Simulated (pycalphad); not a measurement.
All values are pycalphad results on the COST 507 light-alloy database (1999) (1 atm), not direct measurements. The data set is of 1999 and partly superseded. Diffusion is slow at the low end, where real alloys seldom reach equilibrium.

Q: Which phases does Cu-85 at.% Mg hold at 119 °C, with what compositions and amounts?

A: CUMG2 with 66.7 at.% Mg and HCP_A3 with >99.99 at.% Mg. The lever rule gives (85 − 66.7)/(100.0 − 66.7) = 0.55 of HCP_A3 and 0.45 of CUMG2.

Q: Which phases does Cu-61 at.% Mg hold at 514 °C, with what compositions and amounts?

A: LAVES_C15 with 35.3 at.% Mg and CUMG2 with 66.7 at.% Mg. The lever rule gives (61 − 35.3)/(66.7 − 35.3) = 0.82 of CUMG2 and 0.18 of LAVES_C15.

Q: Which phases does Cu-22 at.% Mg hold at 723 °C, with what compositions and amounts?

A: FCC_A1 with 6.9 at.% Mg and LAVES_C15 with 31.2 at.% Mg. The lever rule gives (22 − 6.9)/(31.2 − 6.9) = 0.62 of LAVES_C15 and 0.38 of FCC_A1.

Q: Which phases does Cu-50 at.% Mg hold at 410 °C, with what compositions and amounts?

A: LAVES_C15 with 34.4 at.% Mg and CUMG2 with 66.7 at.% Mg. The lever rule gives (50 − 34.4)/(66.7 − 34.4) = 0.48 of CUMG2 and 0.52 of LAVES_C15.

Database names, with the compositions (at.%) that they take in these runs: LAVES_C15: Cu 64-69 Mg 31-36; CUMG2: Mg 67 Cu 33. FCC_A1 is fcc; HCP_A3 is hcp.
